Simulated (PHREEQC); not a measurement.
PHREEQC input (ion-association model, wateq4f.dat):

```
SOLUTION 1
  temp 20
  units mol/kgw
  pH 7 charge
  Cl 0.07164
  Pb 0.00032
  Na 0.071
  N(5) 0.0054
  Cu(2) 0.0027
END
```

Output (species under 1e-08 mol/kgw left out):

```
Initial solution 1.

-----------------------------Solution composition------------------------------

	Elements           Molality       Moles

	Cl                7.164e-02   7.164e-02
	Cu(2)             2.700e-03   2.700e-03
	N(5)              5.400e-03   5.400e-03
	Na                7.100e-02   7.100e-02
	Pb                3.200e-04   3.200e-04

----------------------------Description of solution----------------------------

                                       pH  =   5.203      Charge balance
                                       pe  =   4.000
                        Activity of water  =   0.997
                 Ionic strength (mol/kgw)  =   7.937e-02
                       Mass of water (kg)  =   1.000e+00
                 Total alkalinity (eq/kg)  =   2.236e-15
                       Temperature (°C)  =  20.00
                  Electrical balance (eq)  =   3.785e-15
 Percent error, 100*(Cat-|An|)/(Cat+|An|)  =   0.00
                               Iterations  =  10
                                  Total H  = 1.110124e+02
                                  Total O  = 5.552242e+01

----------------------------Distribution of species----------------------------

                                               Log       Log       Log    mole V
   Species          Molality    Activity  Molality  Activity     Gamma  cm³/mol

   H+              7.500e-06   6.269e-06    -5.125    -5.203    -0.078      0.00
   H2O             5.551e+01   9.974e-01     1.744    -0.001     0.000     18.05
Cl            7.164e-02
   Cl-             7.130e-02   5.579e-02    -1.147    -1.253    -0.106     (0)
   CuCl+           1.616e-04   1.272e-04    -3.791    -3.896    -0.104     (0)
   PbCl+           1.505e-04   1.198e-04    -3.822    -3.922    -0.099     (0)
   PbCl2           1.144e-05   1.165e-05    -4.942    -4.934     0.008     (0)
   CuCl2           3.542e-06   3.607e-06    -5.451    -5.443     0.008     (0)
   PbCl3-          6.284e-07   5.002e-07    -6.202    -6.301    -0.099     (0)
   PbCl4-2         3.200e-08   1.284e-08    -7.495    -7.891    -0.397     (0)
Cu(2)         2.700e-03
   Cu+2            2.528e-03   1.086e-03    -2.597    -2.964    -0.367     (0)
   CuCl+           1.616e-04   1.272e-04    -3.791    -3.896    -0.104     (0)
   CuCl2           3.542e-06   3.607e-06    -5.451    -5.443     0.008     (0)
   CuOH+           2.197e-06   1.729e-06    -5.658    -5.762    -0.104     (0)
   Cu2(OH)2+2      1.966e-06   7.892e-07    -5.706    -6.103    -0.397     (0)
   Cu(OH)2         5.642e-07   5.746e-07    -6.249    -6.241     0.008     (0)
N(5)          5.400e-03
   NO3-            5.395e-03   4.173e-03    -2.268    -2.380    -0.112     (0)
   PbNO3+          4.744e-06   3.776e-06    -5.324    -5.423    -0.099     (0)
Na            7.100e-02
   Na+             7.100e-02   5.664e-02    -1.149    -1.247    -0.098     (0)
Pb            3.200e-04
   Pb+2            1.524e-04   6.117e-05    -3.817    -4.213    -0.397     (0)
   PbCl+           1.505e-04   1.198e-04    -3.822    -3.922    -0.099     (0)
   PbCl2           1.144e-05   1.165e-05    -4.942    -4.934     0.008     (0)
   PbNO3+          4.744e-06   3.776e-06    -5.324    -5.423    -0.099     (0)
   PbCl3-          6.284e-07   5.002e-07    -6.202    -6.301    -0.099     (0)
   PbOH+           2.384e-07   1.898e-07    -6.623    -6.722    -0.099     (0)
   PbCl4-2         3.200e-08   1.284e-08    -7.495    -7.891    -0.397     (0)

------------------------------Saturation indices-------------------------------

  Phase               SI** log IAP   log K(293 K,   1 atm)

  Atacamite         0.85      8.42    7.57  Cu2(OH)3Cl
  Cotunnite        -1.88     -6.72   -4.84  PbCl2
  Cu(OH)2          -1.39      7.44    8.83  Cu(OH)2
  Cu2(OH)3NO3      -2.16      7.30    9.46  Cu2(OH)3NO3
  H2(g)           -18.41    -21.53   -3.13  H2
  H2O(g)           -1.64     -0.00    1.64  H2O
  Halite           -4.07     -2.50    1.57  NaCl
  Litharge         -6.73      6.19   12.92  PbO
  Massicot         -6.93      6.19   13.12  PbO
  Melanothallite   -9.35     -5.47    3.88  CuCl2
  Minium          -38.00     36.98   74.97  Pb3O4
  O2(g)           -48.10    -50.96   -2.85  O2
  Pb(OH)2          -2.13      6.19    8.32  Pb(OH)2
  Pb2O(OH)2       -13.82     12.38   26.20  PbO:Pb(OH)2
  Pb2O3           -30.25     30.79   61.04  Pb2O3
  PbMetal         -16.48    -12.21    4.26  Pb
  PbO:0.3H2O       -6.79      6.19   12.98  PbO:0.33H2O
  Plattnerite     -25.59     24.60   50.18  PbO2
  Tenorite         -0.37      7.44    7.81  CuO

**For a gas, SI = log10(fugacity). Fugacity = pressure * phi / 1 atm.
  For ideal gases, phi = 1.
```

No solid was allowed to form. Saturation is exceeded, for instance for Atacamite; the values hold only as long as no solid forms. Rows of some solids may be left out of the saturation table. The pe isn't typed and stays at its default of 4, so the indices of metals, sulfur and redox gases mean little.
